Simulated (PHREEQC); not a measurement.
PHREEQC input (ion-association model, phreeqc.dat):

```
SOLUTION 1
  temp 25
  units mmol/kgw
  pH 7 charge
  N(5) 5.6
  Zn 2.8
END
```

Output (species under 1e-08 mol/kgw left out):

```
Initial solution 1.

-----------------------------Solution composition------------------------------

	Elements           Molality       Moles

	N(5)              5.600e-03   5.600e-03
	Zn                2.800e-03   2.800e-03

----------------------------Description of solution----------------------------

                                       pH  =   5.831      Charge balance
                                       pe  =   4.000
    Specific Conductance (µS/cm,  25°C)  = 638
                        Density (g/cm³)  =   0.99748
                               Volume (L)  =   1.00306
                        Activity of water  =   1.000
                 Ionic strength (mol/kgw)  =   8.398e-03
                       Mass of water (kg)  =   1.000e+00
                 Total alkalinity (eq/kg)  =   4.398e-16
                       Temperature (°C)  =  25.00
                  Electrical balance (eq)  =   6.629e-15
 Percent error, 100*(Cat-|An|)/(Cat+|An|)  =   0.00
                               Iterations  =   6
                                  Total H  = 1.110124e+02
                                  Total O  = 5.552302e+01

----------------------------Distribution of species----------------------------

                                               Log       Log       Log    mole V
   Species          Molality    Activity  Molality  Activity     Gamma  cm³/mol

   H+              1.605e-06   1.474e-06    -5.795    -5.831    -0.037      0.00
   H2O             5.551e+01   9.999e-01     1.744    -0.000     0.000     18.07
N(5)          5.600e-03
   NO3-            5.600e-03   5.074e-03    -2.252    -2.295    -0.043     29.55
Zn            2.800e-03
   Zn+2            2.798e-03   1.925e-03    -2.553    -2.716    -0.163    -25.17
   ZnOH+           1.575e-06   1.431e-06    -5.803    -5.844    -0.042     (0)
   Zn(OH)2         1.112e-08   1.114e-08    -7.954    -7.953     0.001     (0)

------------------------------Saturation indices-------------------------------

  Phase               SI** log IAP   log K(298 K,   1 atm)

  H2(g)           -19.71    -22.81   -3.10  H2
  H2O(g)           -1.50     -0.00    1.50  H2O
  O2(g)           -43.86    -46.75   -2.89  O2
  Zn(OH)2(e)       -2.55      8.95   11.50  Zn(OH)2

**For a gas, SI = log10(fugacity). Fugacity = pressure * phi / 1 atm.
  For ideal gases, phi = 1.
```

Precipitation was switched off in this run. Rows of some solids may be left out of the saturation table. The pe isn't typed and stays at its default of 4, so the indices of metals, sulfur and redox gases mean little.
